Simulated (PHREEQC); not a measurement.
Part of a PHREEQC output (ion-association model, phreeqc.dat) (species under 1e-09 mol/kgw left out):

```
Initial solution 1.

-----------------------------Solution composition------------------------------

	Elements           Molality       Moles

	K                 1.110e-03   1.110e-03
	Na                6.200e-01   6.200e-01
	P                 3.700e-04   3.700e-04

----------------------------Description of solution----------------------------

                                       pH  =  12.080      Charge balance
                                       pe  =   4.000
    Specific Conductance (µS/cm,  84°C)  = 267535
                        Density (g/cm³)  =   0.99455
                               Volume (L)  =   1.03049
                        Activity of water  =   0.979
                 Ionic strength (mol/kgw)  =   6.222e-01
                       Mass of water (kg)  =   1.000e+00
                 Total alkalinity (eq/kg)  =   6.207e-01
                       Temperature (°C)  =  84.00
                  Electrical balance (eq)  =  -3.050e-13
 Percent error, 100*(Cat-|An|)/(Cat+|An|)  =  -0.00
                               Iterations  =   9
                                  Total H  = 1.116325e+02
                                  Total O  = 5.612772e+01

----------------------------Distribution of species----------------------------

                                               Log       Log       Log    mole V
   Species          Molality    Activity  Molality  Activity     Gamma  cm³/mol

   OH-             6.200e-01   3.610e-01    -0.208    -0.443    -0.235     -2.91
   H2O             5.551e+01   9.789e-01     1.744    -0.009     0.000     18.59
K             1.110e-03
   K+              1.110e-03   6.602e-04    -2.955    -3.180    -0.226     10.73
   KHPO4-          5.041e-09   3.284e-09    -8.297    -8.484    -0.186     37.68
Na            6.200e-01
   Na+             6.200e-01   4.225e-01    -0.208    -0.374    -0.167      0.92
   NaHPO4-         3.226e-06   2.102e-06    -5.491    -5.677    -0.186    113.26
O(0)          6.031e-06
   O2              3.015e-06   3.480e-06    -5.521    -5.458     0.062     33.32
P             3.700e-04
   PO4-3           3.514e-04   3.697e-06    -3.454    -5.432    -1.978    -21.51
   HPO4-2          1.532e-05   2.551e-06    -4.815    -5.593    -0.779      7.33
   NaHPO4-         3.226e-06   2.102e-06    -5.491    -5.677    -0.186    113.26
   KHPO4-          5.041e-09   3.284e-09    -8.297    -8.484    -0.186     37.68

------------------------------Saturation indices-------------------------------

  Phase               SI** log IAP   log K(357 K,   1 atm)

  H2(g)           -32.40    -35.52   -3.12  H2
  H2O(g)           -0.27     -0.01    0.26  H2O
  O2(g)            -2.35     -5.46   -3.11  O2

**For a gas, SI = log10(fugacity). Fugacity = pressure * phi / 1 atm.
  For ideal gases, phi = 1.
```

Task: What share of the P does its main species hold, and what mean charge does dissolved P carry?

Result: PO4-3 holds 95 % of the P; over all its species the charge per P is -2.94.

This is a speciation only: nothing precipitates in the calculation. Constants without temperature data keep their 25 °C values here. Rows of some solids may be left out of the saturation table. The pe isn't typed and stays at its default of 4, so the indices of metals, sulfur and redox gases mean little. Solids whose constants lack an enthalpy keep their 25 °C log K in the table.
